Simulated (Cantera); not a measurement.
What does this Cantera script print?

```python
import numpy as np
import cantera as ct

gas_names = """
    SiF2 O2 SiF4 F
""".split()
cond_names = """
    SiO2(Lqz) SiO2(hqz) SiO2(L) Si(cr) Si(L)
""".split()


# ... load() reads the species with a 1 bar reference pressure and builds the phases ...
species = {s.name: s for s in load("nasa_gas.yaml", gas_names) + load("nasa_condensed.yaml", cond_names)}
# Each term lists the table entries of one substance; the one whose range holds T is used.
reactions = {
    '2 SiF2(g) + O2(g) = SiO2 + SiF4(g)':
        [(-2, ['SiF2']), (-1, ['O2']), (1, ['SiO2(Lqz)', 'SiO2(hqz)', 'SiO2(L)']), (1, ['SiF4'])],
    'SiF4(g) = 4 F(g) + Si':
        [(-1, ['SiF4']), (4, ['F']), (1, ['Si(cr)', 'Si(L)'])],
}


def pick(names, T):
    return next(species[n] for n in names if species[n].thermo.min_temp <= T <= species[n].thermo.max_temp)


results = []
for label, terms in reactions.items():
    print(label)
    print("     T/K   dH/kJ  dS/(J/K)   dG/kJ   log10 K")
    for T in [500, 575, 650, 725, 800, 875, 950, 1025, 1100, 1175, 1250]:
        used = [(nu, pick(names, T)) for nu, names in terms]
        dH = sum(nu * s.thermo.h(T) for nu, s in used) / 1e6
        dS = sum(nu * s.thermo.s(T) for nu, s in used) / 1e3
        dG = dH - T * dS / 1e3
        logK = -dG * 1e6 / (ct.gas_constant * T * np.log(10))
        results.append((label, T, dH, dS, dG, logK, [s.name for _, s in used]))
        print(f"{T:8g} {dH:8.1f} {dS:8.1f} {dG:8.1f} {logK:8.2f}")
```

Result:

```
2 SiF2(g) + O2(g) = SiO2 + SiF4(g)
     T/K   dH/kJ  dS/(J/K)   dG/kJ   log10 K
     500  -1348.3   -389.8  -1153.4   120.49
     575  -1347.0   -387.3  -1124.2   102.13
     650  -1345.4   -384.7  -1095.3    88.02
     725  -1343.5   -382.1  -1066.5    76.84
     800  -1341.5   -379.4  -1038.0    67.77
     875  -1338.7   -376.0  -1009.6    60.27
     950  -1336.9   -374.1   -981.5    53.97
    1025  -1335.1   -372.2   -953.5    48.59
    1100  -1333.2   -370.5   -925.7    43.96
    1175  -1331.3   -368.8   -898.0    39.92
    1250  -1329.4   -367.2   -870.4    36.37
SiF4(g) = 4 F(g) + Si
     T/K   dH/kJ  dS/(J/K)   dG/kJ   log10 K
     500   1938.5    386.6   1745.2  -182.31
     575   1940.0    389.5   1716.1  -155.89
     650   1941.3    391.6   1686.8  -135.55
     725   1942.4    393.1   1657.3  -119.41
     800   1943.3    394.4   1627.8  -106.28
     875   1944.2    395.4   1598.2   -95.40
     950   1945.0    396.3   1568.5   -86.24
    1025   1945.7    397.0   1538.7   -78.41
    1100   1946.4    397.7   1508.9   -71.65
    1175   1947.0    398.2   1479.1   -65.75
    1250   1947.6    398.7   1449.2   -60.56
```

Source: NASA polynomial tables (part measured, part estimated), evaluated in Cantera. The tables' values for SiF2 are old estimates. The tables hold silica as quartz up to 1696 K and as liquid above; real silica melts near 1996 K as cristobalite. Condensed species are held in their standard states even where they would react or evaporate.
